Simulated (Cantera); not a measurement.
A Cantera script and what it prints.

```python
import numpy as np
import cantera as ct

gas_names = """
    C CCL CCL2 CCL3 CCL4 CH CHCL CHCL3 CH2 CH2CL2 CH3 CH3CL CH4 C2 C2CL2 C2CL4 C2CL6 C2H C2HCL
    C2H2,acetylene C2H2,vinylidene C2H3,vinyl C2H4 C2H5 C2H6 C3 C3H3,propargyl C3H4,allene C3H4,propyne
    C3H4,cyclo- C3H5,allyl C3H6,propylene C3H6,cyclo- C3H7,n-propyl C3H7,i-propyl C3H8 C4 C4H2
    C4H4,1,3-cyclo- C4H6,butadiene C4H6,2-butyne C4H6,cyclo- C4H8,1-butene C4H8,cis2-buten
    C4H8,tr2-butene C4H8,isobutene C4H8,cyclo- C4H9,n-butyl C4H9,i-butyl C4H9,s-butyl C4H9,t-butyl
    C4H10,isobutane C4H10,n-butane C5 C5H6,1,3cyclo- C5H8,cyclo- C5H10,1-pentene C5H10,cyclo-
    C5H11,pentyl C5H11,t-pentyl C5H12,n-pentane C5H12,i-pentane CH3C(CH3)2CH3 C6H2 C6H5,phenyl C6H6
    C6H10,cyclo- C6H12,1-hexene C6H12,cyclo- C6H13,n-hexyl C7H7,benzyl C7H8 C7H14,1-heptene
    C7H15,n-heptyl C7H16,n-heptane C8H8,styrene C8H10,ethylbenz C8H16,1-octene C8H17,n-octyl
    C8H18,isooctane C8H18,n-octane C9H19,n-nonyl C10H8,naphthale C10H21,n-decyl C12H9,o-bipheny
    C12H10,bipheny CL CL2 H HCL H2
""".split()
cond_names = """
    C(gr) C6H6(L) C7H8(L) C8H18(L),n-octa
""".split()


def load(file, names, dense=False):
    # The tables refer to 1 bar. Condensed volumes are neglected.
    table = {s.name: s for s in ct.Species.list_from_file(file)}
    out = []
    for n in names:
        d = dict(table[n].input_data)
        d["thermo"] = dict(d["thermo"], **{"reference-pressure": 1e5})
        if dense:
            d["equation-of-state"] = {"model": "constant-volume", "density": "1e6 g/cm^3"}
        out.append(ct.Species.from_dict(d))
    return out


gas = ct.Solution(thermo="ideal-gas", species=load("nasa_gas.yaml", gas_names))
cond = {s.name: ct.Solution(thermo="fixed-stoichiometry", species=[s], name=s.name)
        for s in load("nasa_condensed.yaml", cond_names, dense=True)}
atoms = {
    'CH3Cl': {'C': 1, 'H': 3, 'CL': 1},
    'H2': {'H': 2},
}
top_T = {'C(gr)': 4500}  # K; cautious upper limits of use, not melting points


def equilibrate(T, P, feed):
    n = {}
    for name, mol in feed.items():
        for a, k in atoms[name].items():
            n[a] = n.get(a, 0.0) + k * mol
    gas.TPX = T, P, n
    mass = sum(n.values()) * gas.mean_molecular_weight
    gas.equilibrate("TP")
    valid = [c for c in cond.values() if c.min_temp <= T <= top_T.get(c.name, c.max_temp)]
    mix = ct.Mixture([(gas, mass / gas.mean_molecular_weight)] + [(c, 0.0) for c in valid])
    mix.T, mix.P = T, P
    mix.equilibrate("TP", solver="vcs", rtol=1e-11, max_steps=5000)
    return mix


results = []
feed = {'CH3Cl': 1, 'H2': 0.082}  # mol
P = 240  # Pa
for T in [1373, 1473, 1573, 1673, 1773, 1873, 1973, 2073]:
    mix = equilibrate(T, P, feed)
    results.append((T, P, feed, dict(zip(mix.species_names, mix.species_moles))))
    x = sorted(zip(gas.X, gas.species_names), reverse=True)
    print(f"T = {T:g} K  P = {P:g} Pa  gas = {mix.phase_moles(0):.4g} mol")
    print("   x: " + "  ".join(f"{s} {v:.3e}" for v, s in x if v > 0.001))
    print("   condensed (mol): " + ("  ".join(f"{mix.phase(i).name} {mix.phase_moles(i):.4g}"
          for i in range(1, mix.n_phases) if mix.phase_moles(i) > 1e-12) or "none"))
```

Output:

```
T = 1373 K  P = 240 Pa  gas = 2.082 mol
   x: H2 5.197e-01  HCL 4.803e-01
   condensed (mol): C(gr) 1
T = 1473 K  P = 240 Pa  gas = 2.082 mol
   x: H2 5.196e-01  HCL 4.801e-01
   condensed (mol): C(gr) 1
T = 1573 K  P = 240 Pa  gas = 2.083 mol
   x: H2 5.193e-01  HCL 4.796e-01
   condensed (mol): C(gr) 1
T = 1673 K  P = 240 Pa  gas = 2.085 mol
   x: H2 5.187e-01  HCL 4.784e-01  H 1.674e-03  CL 1.206e-03
   condensed (mol): C(gr) 0.9999
T = 1773 K  P = 240 Pa  gas = 2.089 mol
   x: H2 5.172e-01  HCL 4.756e-01  H 4.176e-03  CL 2.952e-03
   condensed (mol): C(gr) 0.9997
T = 1873 K  P = 240 Pa  gas = 2.099 mol
   x: H2 5.139e-01  HCL 4.699e-01  H 9.445e-03  CL 6.541e-03
   condensed (mol): C(gr) 0.9993
T = 1973 K  P = 240 Pa  gas = 2.117 mol
   x: H2 5.076e-01  HCL 4.591e-01  H 1.962e-02  CL 1.326e-02
   condensed (mol): C(gr) 0.9986
T = 2073 K  P = 240 Pa  gas = 2.149 mol
   x: H2 4.963e-01  HCL 4.405e-01  H 3.782e-02  CL 2.478e-02
   condensed (mol): C(gr) 0.9974
```

These are equilibrium values from Cantera (NASA tables, ideal gas, pure condensed phases), not measurements of a reactor.
